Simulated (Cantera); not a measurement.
Mixture: 5.38 % C2H4, 19.9 % O2, 74.7 % N2, equivalence ratio 0.81, at 87000 Pa, adiabatic and at constant pressure. Ignition delay is the time to a rise of 400 K.

Computed with Cantera and GRI-Mech 3.0 (53 species, 325 reactions). GRI-Mech 3.0 was tuned for natural gas; its chemistry of ethylene as a main component is partial and can be far from experiment.

At T0 = 1423 K, what is the delay, and which 5 reactions control it most (d ln τ / d ln k, from doubling and halving each rate constant)?

The delay is 55.8 µs.
```tsv
reaction	d ln τ / d ln k	faster rate
C2H3 + O2 <=> CH2CHO + O	-0.58	shortens it
C2H4 + O <=> CH2CHO + H	-0.55	shortens it
C2H4 + O <=> CH3 + HCO	0.46	lengthens it
H + O2 <=> O + OH	-0.46	shortens it
C2H3 + O2 <=> CH2O + HCO	0.42	lengthens it
```
